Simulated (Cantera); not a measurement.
# Premixed flame

A freely propagating, adiabatic, planar premixed flame of C2H6 : O2 : N2 = 1 : 4.93 : 24.2 (molar parts), equivalence ratio 0.71, unburnt at 600 K and 0.280 bar; mixture-averaged transport, grid criteria slope 0.08 and curve 0.16, no radiation.

Computed with Cantera and GRI-Mech 3.0 (53 species, 325 reactions). Burning velocities carry a grid error of a few per cent, more on coarse grids.

```
z (mm)  T (K)  u (m/s)   x C2H6    x O2   x H2O2     x H2O      x CO      x OH
------  -----  -------  -------  ------  -------  --------  --------  --------
-4.20     600    0.852   0.0332   0.163  1.03e-7   6.91e-5   7.54e-6     <1e-8
-2.80     603    0.857   0.0331   0.163  1.21e-6  0.000601   8.94e-5     <1e-8
-2.10     612    0.870   0.0330   0.162  4.28e-6   0.00184  0.000325     <1e-8
-1.40     655    0.935   0.0321   0.159  1.90e-5   0.00716   0.00164   5.25e-8
-0.700    899     1.30   0.0238   0.137  5.67e-5    0.0307    0.0104   1.67e-5
-0.350   1181     1.73   0.0115   0.111  4.03e-5    0.0542    0.0221  0.000147
0        1467     2.17  0.00111  0.0810  3.53e-6    0.0771    0.0343   0.00141
0.350    1569     2.32  6.21e-6  0.0641  2.71e-7    0.0863    0.0319   0.00342
0.700    1600     2.36  1.11e-8  0.0577  2.51e-7    0.0879    0.0246   0.00427
1.40     1640     2.41    <1e-8  0.0530  2.19e-7    0.0876    0.0156   0.00486
2.80     1693     2.47    <1e-8  0.0502  1.65e-7    0.0884   0.00965   0.00508
5.60     1754     2.55    <1e-8  0.0486  1.11e-7    0.0911   0.00691   0.00480
11.2     1809     2.63    <1e-8  0.0474  6.96e-8    0.0940   0.00465   0.00407
```
x: mole fraction of selected species; z is measured from the peak of heat release.

```yaml
laminar_burning_velocity: 85.1 cm/s
thermal_thickness: 1.40 mm
peak x(H2O2): 5.72e-5
peak x(CO): 0.0352
peak x(OH): 0.00508
grid_points: 133
```
